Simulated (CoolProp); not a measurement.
A simple Rankine cycle with 1-butene: condensing at 313.15 K, boiler at 2.98 MPa, turbine inlet 403.7 K, turbine efficiency 0.65, pump efficiency 0.7, no recuperator. Each further row changes one setting.

Model: reference Helmholtz-energy equation of state, Lemmon 2005, in CoolProp. It is a short technical equation, of lower accuracy than the large ones.

```tsv
case	thermal efficiency (%)	net work (kJ/kg)	heat in (kJ/kg)	turbine exit temperature (K)	volume ratio over the turbine
as stated	10.1	42.6	422	333.4	8.66
turbine inlet 423.7 K	10.4	50.5	484	363.1	7.66
condensing temperature 305.15 K	11.0	48.7	441	328.1	10.8
boiler pressure 2.09 MPa	9.0	42.1	466	357.7	5.03
turbine efficiency 0.55	8.3	35.1	422	337.6	8.81
```
